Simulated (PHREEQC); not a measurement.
Dissolve 0.035 mol ZnSO4, 6.2e-05 mol KCl and 0.0089 mol MnSO4 per kg of water at 20 °C. Closed to the air; pH follows from the charge balance.

Model: ion-association model, wateq4f.dat, run in PHREEQC.

Problem. Give the saturation index SI = log(IAP/K) of Goslarite (ZnSO4:7H2O), Zn(OH)2-e (Zn(OH)2), Zn(OH)2-a (Zn(OH)2), Zincite(c) (ZnO), before anything precipitates. Which could form?

Solution. Goslarite -2.21; Zn(OH)2-e -2.16; Zn(OH)2-a -3.11; Zincite(c) -2.07. All of them are undersaturated. (pH 5.73.)
